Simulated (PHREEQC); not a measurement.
Consider water at 25 °C with 0.22 mol (NH4)2SO4, 0.00022 mol LiBr and 0.00028 mol KI per kg of water. Closed to the air; pH follows from the charge balance.

Equilibrium calculation in PHREEQC: ion-association model, wateq4f.dat.

Precipitation was switched off in this run.

Estimate the pH.

pH 5.27.

In which forms is N present?

NH4+ 75 %, NH4SO4- 25 % of the N.

Complexes and solids missing from the database can't appear.
